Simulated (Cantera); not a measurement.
Input: 1 mol c-C4F8, 0.22 mol H2, held at 1330 Pa.

Points: T (K) = 2625, 2700, 2775, 2850, 2925, 3000, 3075, 3150, 3225.

Cantera's Mixture.equilibrate('TP', solver="vcs", rtol=1e-11, max_steps=5000) on the NASA tables stopped like this:

```
ERROR: FAILURE its = 5001!

*******************************************************************************
CanteraError thrown by MultiPhase::equilibrate:
VCS solver failed. Return code: -1
*******************************************************************************
```

**Question.** What got this run through?

**Answer.** Several could match; the one computed here: The failure is numerical, not chemical. The same input converged with solver="gibbs", rtol=1e-10, max_steps=50000, and the result passed a check of the equilibrium conditions:
```
T = 2625 K  P = 1333.22 Pa  gas = 6.267 mol
   x: F 6.315e-01  CF2 2.625e-01  HF 7.016e-02  CF 2.971e-02  CF4 2.977e-03  CF3 2.674e-03  C3 2.369e-04  C 6.409e-05  C2F2 4.368e-05  H 4.279e-05  C2 2.236e-05  F2 2.188e-06  C5 1.184e-06
   condensed (mol): C(gr) 2.127
T = 2700 K  P = 1333.22 Pa  gas = 6.652 mol
   x: F 6.925e-01  CF2 1.983e-01  HF 6.607e-02  CF 3.985e-02  CF3 1.391e-03  CF4 8.550e-04  C3 6.601e-04  C 1.589e-04  H 7.820e-05  C2 6.320e-05  C2F2 4.321e-05  C5 4.401e-06  F2 2.117e-06
   condensed (mol): C(gr) 2.385
T = 2775 K  P = 1333.22 Pa  gas = 6.99 mol
   x: F 7.376e-01  CF2 1.448e-01  HF 6.280e-02  CF 5.133e-02  C3 1.736e-03  CF3 6.972e-04  C 3.751e-04  CF4 2.385e-04  C2 1.687e-04  H 1.426e-04  C2F2 4.074e-05  C5 1.521e-05  C4 2.938e-06  F2 1.956e-06
   condensed (mol): C(gr) 2.58
T = 2850 K  P = 1333.22 Pa  gas = 7.286 mol
   x: F 7.667e-01  CF2 1.030e-01  CF 6.382e-02  HF 6.013e-02  C3 4.333e-03  C 8.457e-04  C2 4.273e-04  CF3 3.399e-04  H 2.587e-04  CF4 6.538e-05  C5 4.915e-05  C2F2 3.690e-05  C4 9.337e-06  F2 1.738e-06  C2H 1.393e-06  C2HF 1.103e-06
   condensed (mol): C(gr) 2.672
T = 2925 K  P = 1333.22 Pa  gas = 7.56 mol
   x: F 7.798e-01  CF 7.687e-02  CF2 7.157e-02  HF 5.773e-02  C3 1.030e-02  C 1.828e-03  C2 1.031e-03  H 4.648e-04  CF3 1.619e-04  C5 1.493e-04  C2F2 3.228e-05  C4 2.794e-05  CF4 1.769e-05  C2H 3.559e-06  C2HF 1.625e-06  F2 1.494e-06
   condensed (mol): C(gr) 2.606
T = 3000 K  P = 1333.22 Pa  gas = 7.86 mol
   x: F 7.756e-01  CF 8.973e-02  HF 5.514e-02  CF2 4.849e-02  C3 2.340e-02  C 3.802e-03  C2 2.377e-03  H 8.230e-04  C5 4.283e-04  C4 7.908e-05  CF3 7.503e-05  C2F2 2.721e-05  C2H 8.799e-06  CF4 4.688e-06  C2HF 2.329e-06  F2 1.239e-06
   condensed (mol): C(gr) 2.274
T = 3075 K  P = 1333.22 Pa  gas = 8.291 mol
   x: F 7.492e-01  CF 1.009e-01  HF 5.162e-02  C3 5.101e-02  CF2 3.154e-02  C 7.625e-03  C2 5.259e-03  H 1.428e-03  C5 1.165e-03  C4 2.125e-04  CF3 3.302e-05  C2F2 2.179e-05  C2H 2.095e-05  C2HF 3.207e-06  CF4 1.178e-06
   condensed (mol): C(gr) 1.427
T = 3150 K  P = 1333.22 Pa  gas = 8.916 mol
   x: F 7.076e-01  CF 1.047e-01  C3 9.229e-02  HF 4.691e-02  CF2 1.899e-02  C 1.408e-02  C2 1.014e-02  H 2.392e-03  C5 2.359e-03  C4 4.472e-04  C2H 4.300e-05  C2F2 1.522e-05  CF3 1.337e-05  C2HF 3.814e-06  H2 1.272e-06
   condensed (mol): none
T = 3225 K  P = 1333.22 Pa  gas = 9.097 mol
   x: F 7.169e-01  CF 9.592e-02  C3 9.172e-02  HF 4.450e-02  C 2.088e-02  C2 1.297e-02  CF2 1.106e-02  H 3.804e-03  C5 1.785e-03  C4 4.246e-04  C2H 5.668e-05  C2F2 8.453e-06  CF3 5.717e-06  C2HF 3.196e-06  H2 2.137e-06  CH 1.122e-06
   condensed (mol): none
```

The gas is ideal and each condensed phase is pure. The feed counts by its element totals alone. Gases not in the tables: C2F6 and larger saturated fluorocarbons.
